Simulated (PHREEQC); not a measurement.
Solution (25 °C): 0.006 mol/kgw Na2B4O7 and 0.88 mol/kgw NaCl. Closed to the air; pH follows from the charge balance.

Equilibrium calculation in PHREEQC: Pitzer model, pitzer.dat.

Question: Give the saturation index SI = log(IAP/K) of Halite (NaCl), NaBO2:4H2O (NaBO2:4H2O), Boric_acid,s (B(OH)3), Borax (Na2(B4O5(OH)4):8H2O), before anything precipitates. Which could form?

Answer: Halite -2.05; NaBO2:4H2O -2.88; Boric_acid,s -1.91; Borax -2.95. All of them are undersaturated. (pH 8.86.)
